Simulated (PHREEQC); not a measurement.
Part of a PHREEQC output (ion-association model, phreeqc.dat) (species under 1e-09 mol/kgw left out):

```
Initial solution 1.

-----------------------------Solution composition------------------------------

	Elements           Molality       Moles

	C(4)              1.237e-01   1.237e-01  Equilibrium with CO2(g)
	Cl                2.080e-03   2.080e-03
	Fe(2)             1.400e-04   1.400e-04
	Na                2.200e-01   2.200e-01
	S(-2)             1.100e-01   1.100e-01

----------------------------Description of solution----------------------------

                                       pH  =   7.712      Charge balance
                                       pe  =   4.000
    Specific Conductance (µS/cm,  20°C)  = 15397
                        Density (g/cm³)  =   1.00919
                               Volume (L)  =   1.00702
                        Activity of water  =   0.992
                 Ionic strength (mol/kgw)  =   2.128e-01
                       Mass of water (kg)  =   1.000e+00
                 Total alkalinity (eq/kg)  =   2.182e-01
                       Total CO2 (mol/kg)  =   1.237e-01
                       Temperature (°C)  =  20.00
                  Electrical balance (eq)  =  -1.011e-12
 Percent error, 100*(Cat-|An|)/(Cat+|An|)  =  -0.00
                               Iterations  =   9
                                  Total H  = 1.112541e+02
                                  Total O  = 5.587350e+01

----------------------------Distribution of species----------------------------

                                               Log       Log       Log    mole V
   Species          Molality    Activity  Molality  Activity     Gamma  cm³/mol

   OH-             4.969e-07   3.497e-07    -6.304    -6.456    -0.153     -3.71
   H+              2.439e-08   1.943e-08    -7.613    -7.712    -0.099      0.00
   H2O             5.551e+01   9.924e-01     1.744    -0.003     0.000     18.05
C(4)          1.237e-01
   HCO3-           1.116e-01   8.299e-02    -0.953    -1.081    -0.128     25.18
   NaHCO3          7.247e-03   7.611e-03    -2.140    -2.119     0.021      1.80
   CO2             3.727e-03   3.914e-03    -2.429    -2.407     0.021     34.19
   CO3-2           5.873e-04   1.799e-04    -3.231    -3.745    -0.514     -4.03
   NaCO3-          5.507e-04   4.107e-04    -3.259    -3.386    -0.127     -0.18
   (CO2)2          2.259e-07   2.373e-07    -6.646    -6.625     0.021     68.37
Cl            2.080e-03
   Cl-             2.080e-03   1.483e-03    -2.682    -2.829    -0.147     18.29
Fe(2)         1.400e-04
   Fe(HS)3-        1.278e-04   9.528e-05    -3.894    -4.021    -0.127     (0)
   Fe(HS)2         1.224e-05   1.286e-05    -4.912    -4.891     0.021     (0)
Na            2.200e-01
   Na+             2.122e-01   1.585e-01    -0.673    -0.800    -0.127     -1.18
   NaHCO3          7.247e-03   7.611e-03    -2.140    -2.119     0.021      1.80
   NaCO3-          5.507e-04   4.107e-04    -3.259    -3.386    -0.127     -0.18
S(-2)         1.100e-01
   HS-             9.671e-02   6.806e-02    -1.015    -1.167    -0.153     20.74
   H2S             1.288e-02   1.353e-02    -1.890    -1.869     0.021     37.14
   Fe(HS)3-        1.278e-04   9.528e-05    -3.894    -4.021    -0.127     (0)
   Fe(HS)2         1.224e-05   1.286e-05    -4.912    -4.891     0.021     (0)
   S-2             1.016e-06   2.987e-07    -5.993    -6.525    -0.531     (0)

------------------------------Saturation indices-------------------------------

  Phase               SI** log IAP   log K(293 K,   1 atm)

  CO2(g)           -1.00     -2.41   -1.41  CO2	 Pressure   0.1 atm, phi 0.999
  FeS(ppt)         -1.05     -4.96   -3.92  FeS
  H2(g)           -23.46    -26.55   -3.09  H2
  H2O(g)           -1.64     -0.00    1.63  H2O
  H2S(g)           -0.87     -8.88   -8.00  H2S
  Halite           -5.19     -3.63    1.57  NaCl
  Mackinawite      -0.31     -4.96   -4.65  FeS
  O2(g)           -38.07    -40.93   -2.85  O2
  Pyrite           28.20      9.58  -18.62  FeS2
  Siderite         -4.39    -15.25  -10.86  FeCO3
  Sulfur           16.55     21.55    5.00  S

**For a gas, SI = log10(fugacity). Fugacity = pressure * phi / 1 atm.
  For ideal gases, phi = 1.
```

**Question.** What share of the Na does its main species hold, and what mean charge does dissolved Na carry?

**Answer.** Na+ holds 96 % of the Na; over all its species the charge per Na is 0.96.

Precipitation was switched off in this run. Complexes and solids missing from the database can't appear. Rows of some solids may be left out of the saturation table. The pe isn't typed and stays at its default of 4, so the indices of metals, sulfur and redox gases mean little.
